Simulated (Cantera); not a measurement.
A perfectly stirred reactor is fed with CH4 : O2 : N2 = 1 : 2.22 : 8.36 (molar parts), equivalence ratio 0.90, at 3380 Torr; it is adiabatic with a 575 K inlet, and is followed from long to short residence time, starting on the burning branch (τ in s: 0.08, 0.037, 0.017, 0.0079, 0.0037, 0.0017, 0.00079, 0.00037, 0.00017, 7.9e-05).

Cantera simulation using GRI-Mech 3.0 (53 species, 325 reactions); the numbers are that mechanism's predictions, not measurements.

Task: What does this change do: CH4 1 to 0.76 parts?

Result: 
| quantity | before | after |
|---|---|---|
| blow-out, bracketed by the residence times tried | burning at 79.0 µs, the shortest tried | burning at 79.0 µs, the shortest tried |
| x(CH4) at τ = 80.0 ms | 9.56e-7 | 2.65e-6 |
| x(O2) at τ = 80.0 ms | 0.0189 | 0.0613 |
| x(H2O2) at τ = 80.0 ms | 2.30e-7 | 1.48e-7 |
| x(CH2O) at τ = 80.0 ms | 1.69e-7 | 3.33e-7 |
| x(HCN) at τ = 80.0 ms | 1.51e-7 | 3.18e-8 |
| x(CH4) at τ = 1.70 ms | 3.04e-5 | 5.54e-5 |
| x(O2) at τ = 1.70 ms | 0.0220 | 0.0621 |
| x(H2O2) at τ = 1.70 ms | 2.98e-7 | 3.20e-7 |
| x(CH2O) at τ = 1.70 ms | 5.50e-6 | 7.91e-6 |
| x(HCN) at τ = 1.70 ms | 7.11e-7 | 7.47e-8 |

Task: What does this change do: CH4 1 to 0.62 parts?

Result: 
```tsv
quantity	before	after
blow-out, bracketed by the residence times tried	burning at 79.0 µs, the shortest tried	burning at 0.170 ms, out at 79.0 µs
x(CH4) at τ = 80.0 ms	9.56e-7	6.73e-6
x(O2) at τ = 80.0 ms	0.0189	0.0874
x(H2O2) at τ = 80.0 ms	2.30e-7	9.35e-8
x(CH2O) at τ = 80.0 ms	1.69e-7	6.82e-7
x(HCN) at τ = 80.0 ms	1.51e-7	5.15e-9
x(CH4) at τ = 1.70 ms	3.04e-5	9.99e-5
x(O2) at τ = 1.70 ms	0.0220	0.0881
x(H2O2) at τ = 1.70 ms	2.98e-7	4.02e-7
x(CH2O) at τ = 1.70 ms	5.50e-6	1.19e-5
x(HCN) at τ = 1.70 ms	7.11e-7	1.85e-8
```
